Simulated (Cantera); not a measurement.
An adiabatic, constant-pressure homogeneous reactor starts with C₂H₄ : O₂ : N₂ : H₂O = 1 : 1.88 : 7.05 : 0.52 (molar parts), equivalence ratio 1.6, at 1375 K and 100000 Pa. Integrator tolerance rtol = 1e-08.

Computed with Cantera and GRI-Mech 3.0 (53 species, 325 reactions). GRI-Mech 3.0 was tuned for natural gas; its chemistry of ethylene as a main component is partial and can be far from experiment.

What does this change do: O2 1.88 to 1.4 parts?


```tsv
quantity	before	after
time of steepest temperature rise	57.8 µs	55.8 µs
temperature at 0.300 s	2733 K	2419 K
equilibrium temperature	2733 K	2419 K
x(C₂H₄) at 0.300 s	<1e-12 (gas-phase equilibrium <1e-12)	<1e-12 (gas-phase equilibrium <1e-12)
x(O₂) at 0.300 s	0.00130 (gas-phase equilibrium 0.00130)	9.46e-6 (gas-phase equilibrium 9.46e-6)
x(H₂O) at 0.300 s	0.137 (gas-phase equilibrium 0.137)	0.0929 (gas-phase equilibrium 0.0929)
x(CH₂O) at 0.300 s	3.32e-9 (gas-phase equilibrium 3.32e-9)	7.37e-9 (gas-phase equilibrium 7.37e-9)
x(H₂O₂) at 0.300 s	5.51e-8 (gas-phase equilibrium 5.51e-8)	1.68e-9 (gas-phase equilibrium 1.68e-9)
x(N₂O) at 0.300 s	1.12e-7 (gas-phase equilibrium 1.12e-7)	5.72e-9 (gas-phase equilibrium 5.72e-9)
```

What does this change do: initial temperature 1375 to 1275 K?


```tsv
quantity	before	after
time of steepest temperature rise	57.8 µs	0.138 ms
temperature at 0.300 s	2733 K	2684 K
equilibrium temperature	2733 K	2684 K
x(C₂H₄) at 0.300 s	<1e-12 (gas-phase equilibrium <1e-12)	<1e-12 (gas-phase equilibrium <1e-12)
x(O₂) at 0.300 s	0.00130 (gas-phase equilibrium 0.00130)	0.000905 (gas-phase equilibrium 0.000905)
x(H₂O) at 0.300 s	0.137 (gas-phase equilibrium 0.137)	0.140 (gas-phase equilibrium 0.140)
x(CH₂O) at 0.300 s	3.32e-9 (gas-phase equilibrium 3.32e-9)	3.30e-9 (gas-phase equilibrium 3.30e-9)
x(H₂O₂) at 0.300 s	5.51e-8 (gas-phase equilibrium 5.51e-8)	4.30e-8 (gas-phase equilibrium 4.30e-8)
x(N₂O) at 0.300 s	1.12e-7 (gas-phase equilibrium 1.12e-7)	8.70e-8 (gas-phase equilibrium 8.70e-8)
```
